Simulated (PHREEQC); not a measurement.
PHREEQC input (ion-association model, wateq4f.dat):

```
SOLUTION 1
  temp 20
  units mol/kgw
  pH 7 charge
  Cl 0.293
  N(-3) 0.23
  Na 0.13
  K 0.063
END
```

Output:

```
Initial solution 1.

-----------------------------Solution composition------------------------------

	Elements           Molality       Moles

	Cl                2.930e-01   2.930e-01
	K                 6.300e-02   6.300e-02
	N(-3)             2.300e-01   2.300e-01
	Na                1.300e-01   1.300e-01

----------------------------Description of solution----------------------------

                                       pH  =   9.647      Charge balance
                                       pe  =   4.000
                        Activity of water  =   0.988
                 Ionic strength (mol/kgw)  =   2.930e-01
                       Mass of water (kg)  =   1.000e+00
                 Total alkalinity (eq/kg)  =   1.300e-01
                       Temperature (°C)  =  20.00
                  Electrical balance (eq)  =   1.002e-12
 Percent error, 100*(Cat-|An|)/(Cat+|An|)  =   0.00
                               Iterations  =   6
                                  Total H  = 1.118025e+02
                                  Total O  = 5.550626e+01

----------------------------Distribution of species----------------------------

                                               Log       Log       Log    mole V
   Species          Molality    Activity  Molality  Activity     Gamma  cm³/mol

   OH-             4.390e-05   2.976e-05    -4.358    -4.526    -0.169     (0)
   H+              2.873e-10   2.254e-10    -9.542    -9.647    -0.105      0.00
   H2O             5.551e+01   9.878e-01     1.744    -0.005     0.000     18.05
Cl            2.930e-01
   Cl-             2.930e-01   2.006e-01    -0.533    -0.698    -0.165     (0)
H(0)          7.072e-31
   H2              3.536e-31   3.783e-31   -30.451   -30.422     0.029     (0)
K             6.300e-02
   K+              6.300e-02   4.313e-02    -1.201    -1.365    -0.165     (0)
N(-3)         2.300e-01
   NH3             1.300e-01   1.300e-01    -0.886    -0.886     0.000     (0)
   NH4+            1.000e-01   7.363e-02    -1.000    -1.133    -0.133     (0)
Na            1.300e-01
   Na+             1.300e-01   9.457e-02    -0.886    -1.024    -0.138     (0)
O(0)          1.214e-33
   O2              6.071e-34   6.495e-34   -33.217   -33.187     0.029     (0)

------------------------------Saturation indices-------------------------------

  Phase               SI** log IAP   log K(293 K,   1 atm)

  H2(g)           -27.29    -30.42   -3.13  H2
  H2O(g)           -1.65     -0.01    1.64  H2O
  Halite           -3.29     -1.72    1.57  NaCl
  NH3(g)           -2.76     -0.89    1.87  NH3
  O2(g)           -30.33    -33.19   -2.85  O2

**For a gas, SI = log10(fugacity). Fugacity = pressure * phi / 1 atm.
  For ideal gases, phi = 1.
```

Precipitation was switched off in this run. Rows of some solids may be left out of the saturation table. The pe isn't typed and stays at its default of 4, so the indices of metals, sulfur and redox gases mean little.
